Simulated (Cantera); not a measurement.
Predominance diagram of Fe at 900 K against the partial pressures of O2 and S2 (log10, bar). Standard-state values (1 bar) from the NASA 1993 polynomials, evaluated with Cantera. Candidates: Fe(α), FeO(s), FeS(s), FeSO4(s), FeS2(s), Fe2O3(s), Fe2(SO4)3(s), Fe3O4(s). Only these pure phases compete in this equilibrium. FeO, FeS: taken at fixed stoichiometry.

```
log p(S2) \ log p(O2)
        columns: -42, -39.8, -37.6, -35.4, -33.2, -30.9, -28.7, -26.5, -24.3, -22.1, -19.9, -17.7, -15.5, -13.3, -11.1, -8.8, -6.6, -4.4, -2.2, 0
      1  A A A A A A A A A A A A A A A A A A A A
   -1.6  B B B B B B B B B B B B C A A A A A A A
   -4.3  D D D D D D D D D D D C C A A A A A A A
   -6.9  D D D D D D D D D D C C C C A A A A A A
   -9.5  D D D D D D D D D E C C C C A A A A A A
  -12.2  F F F F F F F F E E C C C C G A A A A A
  -14.8  F F F F F F F F E E C C C C G H A A A A
  -17.5  F F F F F F F F E E C C C C G G A A A A
  -20.1  F F F F F F F F E E C C C C G G H A A A
  -22.7  F F F F F F F F E E C C C C G G G A A A
  -25.4  F F F F F F F F E E C C C C G G G I A A
    -28  F F F F F F F F E E C C C C G G G G I A
```

A: out of reach (another gas would pass 10 bar, or a non-metal would condense); B: FeS2(s); C: Fe3O4(s); D: FeS(s); E: FeO(s); F: Fe(α); G: Fe2O3(s); H: FeSO4(s); I: Fe2(SO4)3(s).
